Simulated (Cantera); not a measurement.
## Dilute partial oxidation

An isothermal, constant-pressure homogeneous reactor starts with C2H6 : O2 : N2 = 0.0097 : 0.021 : 1 (molar parts), equivalence ratio 1.6, at 1198 K and 1.00 atm.

Computed with Cantera and GRI-Mech 3.0 (53 species, 325 reactions). The temperature is held fixed by assumption; the heat of reaction is taken as removed at once.

```
t (s)      x C2H6      x O2     x HCN      x NO    x H2O2     x HO2     x NO2
--------  -------  --------  --------  --------  --------  --------  --------
5.00e-6   0.00941    0.0204    <1e-12    <1e-12    <1e-12  2.85e-11    <1e-12
1.87e-5   0.00941    0.0204    <1e-12    <1e-12    <1e-12   1.06e-9    <1e-12
6.99e-5   0.00941    0.0204    <1e-12    <1e-12    <1e-12   3.97e-8    <1e-12
0.000261  0.00940    0.0204    <1e-12    <1e-12   1.44e-9   1.11e-6    <1e-12
0.000978  0.00927    0.0203    <1e-12    <1e-12   1.67e-6   2.17e-5    <1e-12
0.00366   0.00397    0.0178  1.11e-10  7.84e-11   1.80e-5   5.14e-5  7.40e-12
0.0137    7.07e-5   0.00434   1.74e-8   6.10e-9   8.12e-8   2.73e-6  2.36e-11
0.0511    1.58e-5   0.00122   2.79e-8   8.44e-9   6.34e-9   4.52e-7  1.18e-11
0.191     3.99e-6  0.000292   2.99e-8   7.50e-9  9.30e-10   8.10e-8  6.21e-12
0.715     1.01e-6   7.12e-5   3.00e-8   6.10e-9  1.24e-10   1.10e-8  2.53e-12
2.67      2.42e-7   1.74e-5   2.99e-8   5.04e-9  1.22e-11   1.05e-9    <1e-12
10.0      5.67e-8   3.94e-6   2.99e-8   4.15e-9    <1e-12  8.18e-11    <1e-12
```
x: mole fraction; the columns are a selection and need not sum to one.

Equilibrium at this temperature and pressure: C2H6 <1e-12, O2 <1e-12, HCN 3.72e-9, NO 5.60e-12, H2O2 <1e-12, HO2 <1e-12, NO2 <1e-12 (gas phase only).
